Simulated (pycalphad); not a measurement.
Computed with pycalphad from the COST 507 light-alloy database (1999), at 1 atm. The data set is of 1999 and partly superseded.

Problem. Which phases does Sn-82 at.% Zn hold at 543 K, with what compositions and amounts?

Solution. liquid with 28.3 at.% Zn and hcp (Zn) with 99.89 at.% Zn. The lever rule gives (82 − 28.3)/(99.9 − 28.3) = 0.75 of hcp (Zn) and 0.25 of liquid.

Problem. Which phases does Sn-56 at.% Zn hold at 607 K, with what compositions and amounts?

Solution. liquid with 49.5 at.% Zn and hcp (Zn) with 99.81 at.% Zn. The lever rule gives (56 − 49.5)/(99.8 − 49.5) = 0.13 of hcp (Zn) and 0.87 of liquid.

Problem. Which phases does Sn-48 at.% Zn hold at 414 K, with what compositions and amounts?

Solution. bct (Sn) with 0.42 at.% Zn and hcp (Zn) with 99.99 at.% Zn. The lever rule gives (48 − 0.4)/(100.0 − 0.4) = 0.48 of hcp (Zn) and 0.52 of bct (Sn).

Problem. Which phases does Sn-81 at.% Zn hold at 643 K, with what compositions and amounts?

Solution. liquid with 77.1 at.% Zn and hcp (Zn) with 99.79 at.% Zn. The lever rule gives (81 − 77.1)/(99.8 − 77.1) = 0.17 of hcp (Zn) and 0.83 of liquid.
